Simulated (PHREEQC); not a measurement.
Predominance of Cd at 25 °C: total Cd 0.0002 mol/kgw, in an inert sodium salt; pH is set by adding NaOH or an inert acid, and the ionic strength runs from 0.011 to 0.44 mol/kgw over the map. No CO2 enters from the air. The second axis is log10 of total C(4) in mol/kgw; Cd is present as Cd, under 0.21 atm of O2. The run lets Cd(OH)2, Otavite precipitate or redissolve, and no other solid.  Each point names the form that holds most of the Cd.

The numbers come from PHREEQC with the ion-association model, wateq4f.dat.

```
log total C(4) | pH from 1 to 9 in steps of 0.5
    -1 | a a a a a a a a a b b b b b b b b
  -1.5 | a a a a a a a a a b b b b b b b b
    -2 | a a a a a a a a a b b b b b b b b
  -2.5 | a a a a a a a a a a b b b b b b b
    -3 | a a a a a a a a a a a b b b b b b
  -3.5 | a a a a a a a a a a a b b b b b b
    -4 | a a a a a a a a a a a a a a a a b
  -4.5 | a a a a a a a a a a a a a a a a c
    -5 | a a a a a a a a a a a a a a a a c
  -5.5 | a a a a a a a a a a a a a a a a c
    -6 | a a a a a a a a a a a a a a a a c
  -6.5 | a a a a a a a a a a a a a a a a c
    -7 | a a a a a a a a a a a a a a a a c
```

Key: a = Cd+2, b = Otavite (solid), c = Cd(OH)2 (solid).

Phases and species missing from the database can't appear, and slow reactions may keep a real system off this map.
